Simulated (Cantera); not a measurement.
Cantera with NASA thermochemical tables; ideal gases at 1 bar, condensed phases pure. Values are per mole of reaction as written; species without (g) are pure solids or liquids, kept so even where they would boil at 1 bar.

2 NO₂(g) + H₂(g) + 2 Cs(g) ⇌ 2 CsOH + 2 NO(g), with ΔH° = -872.2 kJ and ΔS° = -342.9 J/K at 300 K.

Task: How far is the shortcut ΔG° ≈ ΔH°(300 K) − T·ΔS°(300 K) from the full temperature-dependent value at 350, 400, 450, 500, 550, 600, 650 K?

Result: 
```
T (K)  shortcut (kJ)  full (kJ)  difference (kJ)  difference in log10 K  condensed phases
-----  -------------  ---------  ---------------  ---------------------  ----------------
350           -752.2     -752.4              0.2                  -0.03           CsOH(s)
400           -735.0     -735.8              0.8                  -0.10           CsOH(s)
450           -717.9     -719.9              2.0                  -0.23           CsOH(s)
500           -700.7     -704.5              3.8                  -0.40           CsOH(s)
550           -683.6     -690.6              7.0                  -0.66           CsOH(s)
600           -666.4     -677.1             10.6                  -0.93           CsOH(l)
650           -649.3     -664.5             15.2                  -1.22           CsOH(l)
```
The shortcut ignores heat capacities and the phase changes listed.
